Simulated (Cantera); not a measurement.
A closed system holds: 1 mol Si₃N₄, 0.03 mol CO₂, a varied amount of H₂, held at 0.400 Pa.

Equilibrium computed with Cantera from the NASA thermochemical tables; the gas is ideal and each condensed phase is pure. Candidate condensed phases: C, C₆H₆, C₇H₈, C₈H₁₈, H₂O, Si, SiC, SiO₂, Si₂N₂O, Si₃N₄; 151 gas species. Mutual solubility and eutectic melting of coexisting phases are not modelled. Rates play no part.

Stable condensed phases, one row left out:

```
T in K \ n(H₂) in mol
           2 3.6 6.5  12  21  39  70 130 230 420
   2273    A   A   A   A   A   A   A   A   A   A
   2173    A   A   A   A   A   A   A   A   A   A
   2073    A   A   A   A   A   A   A   A   A   A
   1973    A   A   A   A   A   A   A   A   A   A
   1873    A   A   A   A   A   A   A   A   A   A
   1673    B   B   B   B   B   C   A   A   A   A
   1573    B   B   B   B   B   B   B   B   C   C
   1473    B   B   B   B   B   B   B   B   B   B
   1373    D   B   B   B   B   B   B   B   B   B
   1273    E   E   E   E   E   D   D   B   B   B
   1173    F   F   F   F   E   E   E   E   E   E
   1073    F   F   F   F   F   F   F   F   F   F
    973    F   F   F   F   F   F   F   F   F   F
```

A: gas only; B: Si + SiC; C: SiC; D: Si + SiC + Si₂N₂O; E: Si + SiC + Si₂N₂O + Si₃N₄; F: SiC + Si₂N₂O + Si₃N₄.

Problem. Give the row for 1773 K.

Solution. 2: gas only; 3.6: gas only; 6.5: gas only; 12: gas only; 21: gas only; 39: gas only; 70: gas only; 130: gas only; 230: gas only; 420: gas only.
